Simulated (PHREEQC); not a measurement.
PHREEQC input (ion-association model, wateq4f.dat):

```
SOLUTION 1
  temp 25
  units mmol/kgw
  pH 7 charge
  K 12
END
```

Output (species under 1e-12 mol/kgw left out):

```
Initial solution 1.

-----------------------------Solution composition------------------------------

	Elements           Molality       Moles

	K                 1.200e-02   1.200e-02

----------------------------Description of solution----------------------------

                                       pH  =  12.029      Charge balance
                                       pe  =   4.000
                        Activity of water  =   1.000
                 Ionic strength (mol/kgw)  =   1.200e-02
                       Mass of water (kg)  =   1.000e+00
                 Total alkalinity (eq/kg)  =   1.200e-02
                       Temperature (°C)  =  25.00
                  Electrical balance (eq)  =  -2.500e-13
 Percent error, 100*(Cat-|An|)/(Cat+|An|)  =  -0.00
                               Iterations  =   6
                                  Total H  = 1.110244e+02
                                  Total O  = 5.551822e+01

----------------------------Distribution of species----------------------------

                                               Log       Log       Log    mole V
   Species          Molality    Activity  Molality  Activity     Gamma  cm³/mol

   OH-             1.200e-02   1.070e-02    -1.921    -1.970    -0.050     (0)
   H+              1.030e-12   9.348e-13   -11.987   -12.029    -0.042      0.00
   H2O             5.551e+01   9.996e-01     1.744    -0.000     0.000     18.07
K             1.200e-02
   K+              1.200e-02   1.071e-02    -1.921    -1.970    -0.049     (0)

------------------------------Saturation indices-------------------------------

  Phase               SI** log IAP   log K(298 K,   1 atm)

  H2(g)           -32.06    -35.21   -3.15  H2
  H2O(g)           -1.51     -0.00    1.51  H2O
  O2(g)           -19.07    -21.96   -2.89  O2

**For a gas, SI = log10(fugacity). Fugacity = pressure * phi / 1 atm.
  For ideal gases, phi = 1.
```

Precipitation was switched off in this run. Rows of some solids may be left out of the saturation table. The pe isn't typed and stays at its default of 4, so the indices of metals, sulfur and redox gases mean little.
